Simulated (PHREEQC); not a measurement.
Model water analysis in mg/L, 25 °C, pH 6.23, pe 0.5:

| constituent | mg/L |
|---|---|
| Na | 0.181 |
| K | 0.018 |
| Ca | 0.0343 |
| Mg | 0.236 |
| Cl | 1.65 |
| S(6) as SO4 | 0.34 |
| Alkalinity as HCO3 | 0.406 |
| Mn(2) | 0.000788 |
| Sr | 0.00712 |
| Fe(2) | 0.0455 |
| Li | 0.00489 |

Valence states are taken as typed.

Computed with PHREEQC (ion-association model, phreeqc.dat).

Give the saturation index SI = log(IAP/K) of Siderite (FeCO3), Celestite (SrSO4), Rhodochrosite (MnCO3), before anything precipitates. Which could form?

Siderite -4.46; Celestite -5.92; Rhodochrosite -5.97. All of them are undersaturated. (pH 6.23.)
